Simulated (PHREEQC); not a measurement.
Part of a PHREEQC output (ion-association model, wateq4f.dat) (species under 1e-09 mol/kgw left out):

```
Initial solution 1.

-----------------------------Solution composition------------------------------

	Elements           Molality       Moles

	Cl                2.100e-01   2.100e-01
	N(-3)             2.100e-03   2.100e-03
	Na                2.100e-01   2.100e-01
	Se(6)             4.500e-02   4.500e-02

----------------------------Description of solution----------------------------

                                       pH  =   1.272      Charge balance
                                       pe  =   4.000
                        Activity of water  =   0.991
                 Ionic strength (mol/kgw)  =   3.057e-01
                       Mass of water (kg)  =   1.000e+00
                 Total alkalinity (eq/kg)  =  -8.790e-02
                       Temperature (°C)  =  17.00
                  Electrical balance (eq)  =  -5.074e-14
 Percent error, 100*(Cat-|An|)/(Cat+|An|)  =  -0.00
                               Iterations  =   8
                                  Total H  = 1.111087e+02
                                  Total O  = 5.568622e+01

----------------------------Distribution of species----------------------------

                                               Log       Log       Log    mole V
   Species          Molality    Activity  Molality  Activity     Gamma  cm³/mol

   H+              6.824e-02   5.348e-02    -1.166    -1.272    -0.106      0.00
   H2O             5.551e+01   9.909e-01     1.744    -0.004     0.000     18.04
Cl            2.100e-01
   Cl-             2.100e-01   1.434e-01    -0.678    -0.844    -0.166     (0)
N(-3)         2.100e-03
   NH4+            2.100e-03   1.546e-03    -2.678    -2.811    -0.133     (0)
Na            2.100e-01
   Na+             2.100e-01   1.527e-01    -0.678    -0.816    -0.139     (0)
Se(6)         4.500e-02
   SeO4-2          2.534e-02   7.441e-03    -1.596    -2.128    -0.532     (0)
   HSeO4-          1.966e-02   1.447e-02    -1.706    -1.839    -0.133     (0)

------------------------------Saturation indices-------------------------------

  Phase               SI** log IAP   log K(290 K,   1 atm)

  H2(g)           -10.54    -13.66   -3.11  H2
  H2O(g)           -1.73     -0.00    1.72  H2O
  Halite           -3.22     -1.66    1.56  NaCl
  NH3(g)          -12.97    -11.04    1.94  NH3
  O2(g)           -64.90    -67.72   -2.83  O2

**For a gas, SI = log10(fugacity). Fugacity = pressure * phi / 1 atm.
  For ideal gases, phi = 1.
```

Task: What share of the Se does its main species hold, and what mean charge does dissolved Se carry?

Result: SeO4-2 holds 56 % of the Se; over all its species the charge per Se is -1.56.

No solid was allowed to form. Rows of some solids may be left out of the saturation table. The pe isn't typed and stays at its default of 4, so the indices of metals, sulfur and redox gases mean little. Solids whose constants lack an enthalpy keep their 25 °C log K in the table.
